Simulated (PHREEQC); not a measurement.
Part of a PHREEQC output (ion-association model, wateq4f.dat) (species under 1e-09 mol/kgw left out):

```
Initial solution 1.

-----------------------------Solution composition------------------------------

	Elements           Molality       Moles

	C(4)              7.645e-06   7.645e-06  Equilibrium with CO2(g)
	Cl                4.520e-04   4.520e-04
	Ni                4.719e-02   4.719e-02
	S(6)              4.700e-02   4.700e-02

----------------------------Description of solution----------------------------

                                       pH  =   4.612      Charge balance
                                       pe  =   4.000
                        Activity of water  =   0.999
                 Ionic strength (mol/kgw)  =   1.089e-01
                       Mass of water (kg)  =   1.000e+00
                 Total alkalinity (eq/kg)  =  -7.200e-05
                       Total CO2 (mol/kg)  =   7.645e-06
                       Temperature (°C)  =  41.00
                  Electrical balance (eq)  =  -3.642e-14
 Percent error, 100*(Cat-|An|)/(Cat+|An|)  =  -0.00
                               Iterations  =  13
                                  Total H  = 1.110125e+02
                                  Total O  = 5.569423e+01

----------------------------Distribution of species----------------------------

                                               Log       Log       Log    mole V
   Species          Molality    Activity  Molality  Activity     Gamma  cm³/mol

   H+              2.987e-05   2.443e-05    -4.525    -4.612    -0.087      0.00
   OH-             1.667e-09   1.249e-09    -8.778    -8.904    -0.125     (0)
   H2O             5.551e+01   9.987e-01     1.744    -0.001     0.000     18.16
C(4)          7.645e-06
   CO2             7.161e-06   7.343e-06    -5.145    -5.134     0.011     (0)
   NiHCO3+         2.620e-07   2.019e-07    -6.582    -6.695    -0.113     (0)
   HCO3-           1.954e-07   1.520e-07    -6.709    -6.818    -0.109     (0)
   NiCO3           2.632e-08   2.698e-08    -7.580    -7.569     0.011     (0)
Cl            4.520e-04
   Cl-             4.416e-04   3.321e-04    -3.355    -3.479    -0.124     (0)
   NiCl+           1.041e-05   8.026e-06    -4.982    -5.095    -0.113     (0)
   NiCl2           9.438e-09   9.678e-09    -8.025    -8.014     0.011     (0)
Ni            4.719e-02
   Ni+2            2.728e-02   9.621e-03    -1.564    -2.017    -0.453     (0)
   NiSO4           1.987e-02   2.038e-02    -1.702    -1.691     0.011     (0)
   Ni(SO4)2-2      2.596e-05   9.155e-06    -4.586    -5.038    -0.453     (0)
   NiCl+           1.041e-05   8.026e-06    -4.982    -5.095    -0.113     (0)
   NiHCO3+         2.620e-07   2.019e-07    -6.582    -6.695    -0.113     (0)
   NiOH+           2.049e-07   1.579e-07    -6.688    -6.802    -0.113     (0)
   NiCO3           2.632e-08   2.698e-08    -7.580    -7.569     0.011     (0)
   NiCl2           9.438e-09   9.678e-09    -8.025    -8.014     0.011     (0)
S(6)          4.700e-02
   SO4-2           2.703e-02   9.532e-03    -1.568    -2.021    -0.453     (0)
   NiSO4           1.987e-02   2.038e-02    -1.702    -1.691     0.011     (0)
   HSO4-           4.284e-05   3.279e-05    -4.368    -4.484    -0.116     (0)
   Ni(SO4)2-2      2.596e-05   9.155e-06    -4.586    -5.038    -0.453     (0)

------------------------------Saturation indices-------------------------------

  Phase               SI** log IAP   log K(314 K,   1 atm)

  Bunsenite        -4.35      7.21   11.56  NiO
  CO2(g)           -3.50     -5.13   -1.63  CO2
  H2(g)           -17.22    -20.44   -3.22  H2
  H2O(g)           -1.12     -0.00    1.12  H2O
  Morenosite       -1.79     -4.04   -2.25  NiSO4:7H2O
  Ni(OH)2          -4.73      7.21   11.94  Ni(OH)2
  Ni4(OH)6SO4     -14.42     17.58   32.00  Ni4(OH)6SO4
  O2(g)           -43.61    -46.60   -2.99  O2
  Retgersite       -2.04     -4.04   -2.00  NiSO4:6H2O

**For a gas, SI = log10(fugacity). Fugacity = pressure * phi / 1 atm.
  For ideal gases, phi = 1.
```

Task: What share of the Ni does its main species hold, and what mean charge does dissolved Ni carry?

Result: Ni+2 holds 58 % of the Ni; over all its species the charge per Ni is 1.16.

Precipitation was switched off in this run. Complexes and solids missing from the database can't appear. At this temperature some constants are extrapolated from 25 °C, and those without enthalpy data are left unchanged. Rows of some solids may be left out of the saturation table. The pe isn't typed and stays at its default of 4, so the indices of metals, sulfur and redox gases mean little. Solids whose constants lack an enthalpy keep their 25 °C log K in the table.
